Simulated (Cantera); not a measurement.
A closed system holds: 1 mol TiCl4, 4.9 mol NH3, at 1150 K and 0.00510 bar.

Method: chemical equilibrium by Gibbs-energy minimisation in Cantera with the NASA 1993 tables (ideal gas, pure condensed phases). Candidate condensed phases: NH4Cl, Ti, TiCl2, TiCl3, TiCl4, TiN; 17 gas species. TiN: taken at fixed stoichiometry. Rates play no part.

Base state: H2 0.482, HCl 0.339, N2 0.175, TiCl4 0.00301, TiCl3 0.00129 (mole fractions); condensed: TiN(s).

### Question
What changes in the equilibrium state with this change: temperature from 1150 K to 1998 K?

### Answer
```csv
species,before,after
H2,0.482,0.501
HCl,0.339,0.255
N2,0.175,0.187
TiCl2,1.62e-7,0.0200
H,7.25e-7,0.0159
TiCl3,0.00129,0.0147
TiCl,<1e-9,0.000493
Cl,4.49e-7,0.00604
TiCl4,0.00301,9.88e-5
"TiN(s), mol",0.951,0.593
```
The tables' values for TiCl2 are old estimates; treat these amounts as uncertain.
